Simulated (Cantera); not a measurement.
## Ignition delay

Mixture: 2.56 % C2H4, 13.7 % O2, 83.7 % N2, equivalence ratio 0.56, at 0.900 bar, adiabatic and at constant pressure. Ignition delay is the time to a rise of 400 K.

Detailed kinetics in Cantera: GRI-Mech 3.0 (53 species, 325 reactions). GRI-Mech 3.0 was tuned for natural gas; its chemistry of ethylene as a main component is partial and can be far from experiment. Where the delays flatten at high temperature, the 400 K rule measures the pace of heat release, not the induction time.

```csv
T0 (K),delay (ms)
1250,0.263
1325,0.149
1400,0.0983
1475,0.0704
1550,0.0536
1625,0.0436
1700,0.0427
1775,0.0462
1850,0.0531
1925,0.0644
```
